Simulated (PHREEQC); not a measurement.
PHREEQC input (ion-association model, phreeqc.dat):

```
SOLUTION 1
  temp 53
  units mol/kgw
  pH 7 charge
  F 0.13
  Si 2.1e-05
END
```

Output (species under 1e-10 mol/kgw left out):

```
Initial solution 1.

-----------------------------Solution composition------------------------------

	Elements           Molality       Moles

	F                 1.300e-01   1.300e-01
	Si                2.100e-05   2.100e-05

----------------------------Description of solution----------------------------

                                       pH  =   2.074      Charge balance
                                       pe  =   4.000
    Specific Conductance (µS/cm,  53°C)  = 5686
                        Density (g/cm³)  =   0.98761
                               Volume (L)  =   1.01518
                        Activity of water  =   0.998
                 Ionic strength (mol/kgw)  =   9.280e-03
                       Mass of water (kg)  =   1.000e+00
                 Total alkalinity (eq/kg)  =  -1.300e-01
                       Temperature (°C)  =  53.00
                  Electrical balance (eq)  =  -1.554e-14
 Percent error, 100*(Cat-|An|)/(Cat+|An|)  =  -0.00
                               Iterations  =  15
                                  Total H  = 1.111423e+02
                                  Total O  = 5.550622e+01

----------------------------Distribution of species----------------------------

                                               Log       Log       Log    mole V
   Species          Molality    Activity  Molality  Activity     Gamma  cm³/mol

   H+              9.259e-03   8.440e-03    -2.033    -2.074    -0.040      0.00
   H2O             5.551e+01   9.977e-01     1.744    -0.001     0.000     18.26
F             1.300e-01
   HF              1.175e-01   1.178e-01    -0.930    -0.929     0.001     13.41
   F-              6.092e-03   5.473e-03    -2.215    -2.262    -0.047     -1.51
   HF2-            3.125e-03   2.812e-03    -2.505    -2.551    -0.046     22.70
   SiF6-2          2.100e-05   1.392e-05    -4.678    -4.856    -0.179     43.38
Si            2.100e-05
   SiF6-2          2.100e-05   1.392e-05    -4.678    -4.856    -0.179     43.38

------------------------------Saturation indices-------------------------------

  Phase               SI** log IAP   log K(326 K,   1 atm)

  Chalcedony       -8.90    -12.15   -3.25  SiO2
  H2(g)           -12.27    -15.41   -3.14  H2
  H2O(g)           -0.85     -0.00    0.85  H2O
  O2(g)           -50.26    -53.31   -3.04  O2
  Quartz           -8.55    -12.15   -3.60  SiO2
  SiO2(a)          -9.65    -12.15   -2.50  SiO2

**For a gas, SI = log10(fugacity). Fugacity = pressure * phi / 1 atm.
  For ideal gases, phi = 1.
```

This is a speciation only: nothing precipitates in the calculation. Complexes and solids missing from the database can't appear. Away from 25 °C the constants follow the database's enthalpies or fits; those with neither stay at their 25 °C values. SiF6-2 is the database's only silicon fluoride. Rows of some solids may be left out of the saturation table. The pe isn't typed and stays at its default of 4, so the indices of metals, sulfur and redox gases mean little. The printed conductance leaves out ions that have no diffusion coefficient in the database. Solids whose constants lack an enthalpy keep their 25 °C log K in the table.
